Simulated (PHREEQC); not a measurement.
Part of a PHREEQC output (ion-association model, phreeqc.dat) (species under 1e-09 mol/kgw left out):

```
Initial solution 1.

-----------------------------Solution composition------------------------------

	Elements           Molality       Moles

	B                 3.400e-03   3.400e-03
	Cl                4.400e-02   4.400e-02
	Mn(2)             1.300e-04   1.300e-04
	S(6)              1.300e-04   1.300e-04
	Zn                2.200e-02   2.200e-02

----------------------------Description of solution----------------------------

                                       pH  =   5.340      Charge balance
                                       pe  =   4.000
    Specific Conductance (µS/cm,  25°C)  = 4474
                        Density (g/cm³)  =   0.99987
                               Volume (L)  =   1.00335
                        Activity of water  =   0.999
                 Ionic strength (mol/kgw)  =   6.408e-02
                       Mass of water (kg)  =   1.000e+00
                 Total alkalinity (eq/kg)  =   2.180e-12
                       Temperature (°C)  =  25.00
                  Electrical balance (eq)  =   1.533e-10
 Percent error, 100*(Cat-|An|)/(Cat+|An|)  =   0.00
                               Iterations  =   6
                                  Total H  = 1.110226e+02
                                  Total O  = 5.551694e+01

----------------------------Distribution of species----------------------------

                                               Log       Log       Log    mole V
   Species          Molality    Activity  Molality  Activity     Gamma  cm³/mol

   H+              5.414e-06   4.567e-06    -5.267    -5.340    -0.074      0.00
   OH-             2.787e-09   2.214e-09    -8.555    -8.655    -0.100     -3.83
   H2O             5.551e+01   9.988e-01     1.744    -0.001     0.000     18.07
B             3.400e-03
   H3BO3           3.399e-03   3.450e-03    -2.469    -2.462     0.006     39.23
   H2BO3-          5.388e-07   4.347e-07    -6.269    -6.362    -0.093     (0)
Cl            4.400e-02
   Cl-             4.289e-02   3.422e-02    -1.368    -1.466    -0.098     18.28
   ZnCl+           1.037e-03   8.297e-04    -2.984    -3.081    -0.097    -13.98
   ZnCl2           2.929e-05   2.973e-05    -4.533    -4.527     0.006    102.03
   MnCl+           9.354e-06   7.582e-06    -5.029    -5.120    -0.091     -2.95
   ZnOHCl          2.200e-06   2.232e-06    -5.658    -5.651     0.006     (0)
   ZnCl3-          1.427e-06   1.141e-06    -5.846    -5.943    -0.097     16.70
   MnCl2           1.116e-07   1.133e-07    -6.952    -6.946     0.006     85.89
   ZnCl4-2         4.534e-08   1.957e-08    -7.344    -7.708    -0.365    146.20
   MnCl3-          1.317e-09   1.067e-09    -8.880    -8.972    -0.091     43.72
Mn(2)         1.300e-04
   Mn+2            1.203e-04   5.439e-05    -3.920    -4.264    -0.345    -18.53
   MnCl+           9.354e-06   7.582e-06    -5.029    -5.120    -0.091     -2.95
   MnSO4           2.801e-07   2.843e-07    -6.553    -6.546     0.006     22.54
   MnCl2           1.116e-07   1.133e-07    -6.952    -6.946     0.006     85.89
   MnCl3-          1.317e-09   1.067e-09    -8.880    -8.972    -0.091     43.72
S(6)          1.300e-04
   SO4-2           6.848e-05   2.939e-05    -4.164    -4.532    -0.367     15.35
   ZnSO4           6.116e-05   6.207e-05    -4.214    -4.207     0.006     21.71
   MnSO4           2.801e-07   2.843e-07    -6.553    -6.546     0.006     22.54
   Zn(SO4)2-2      3.499e-08   1.483e-08    -7.456    -7.829    -0.373    -11.83
   HSO4-           1.617e-08   1.305e-08    -7.791    -7.884    -0.093     40.48
Zn            2.200e-02
   Zn+2            2.087e-02   9.009e-03    -1.681    -2.045    -0.365    -24.80
   ZnCl+           1.037e-03   8.297e-04    -2.984    -3.081    -0.097    -13.98
   ZnSO4           6.116e-05   6.207e-05    -4.214    -4.207     0.006     21.71
   ZnCl2           2.929e-05   2.973e-05    -4.533    -4.527     0.006    102.03
   ZnOH+           2.678e-06   2.160e-06    -5.572    -5.665    -0.093     (0)
   ZnOHCl          2.200e-06   2.232e-06    -5.658    -5.651     0.006     (0)
   ZnCl3-          1.427e-06   1.141e-06    -5.846    -5.943    -0.097     16.70
   ZnCl4-2         4.534e-08   1.957e-08    -7.344    -7.708    -0.365    146.20
   Zn(SO4)2-2      3.499e-08   1.483e-08    -7.456    -7.829    -0.373    -11.83
   Zn(OH)2         5.345e-09   5.425e-09    -8.272    -8.266     0.006     (0)

------------------------------Saturation indices-------------------------------

  Phase               SI** log IAP   log K(298 K,   1 atm)

  H2(g)           -18.73    -21.83   -3.10  H2
  H2O(g)           -1.50     -0.00    1.50  H2O
  Hausmannite     -23.10     37.93   61.03  Mn3O4
  Manganite        -9.58     15.76   25.34  MnOOH
  O2(g)           -45.83    -48.72   -2.89  O2
  Pyrochroite      -8.78      6.42   15.20  Mn(OH)2
  Pyrolusite      -16.28     25.10   41.38  MnO2:H2O
  Zn(OH)2(e)       -2.87      8.63   11.50  Zn(OH)2

**For a gas, SI = log10(fugacity). Fugacity = pressure * phi / 1 atm.
  For ideal gases, phi = 1.
```

Q: What share of the Zn does its main species hold, and what mean charge does dissolved Zn carry?

A: Zn+2 holds 95 % of the Zn; over all its species the charge per Zn is 1.94.

Precipitation was switched off in this run. Rows of some solids may be left out of the saturation table. The pe isn't typed and stays at its default of 4, so the indices of metals, sulfur and redox gases mean little.
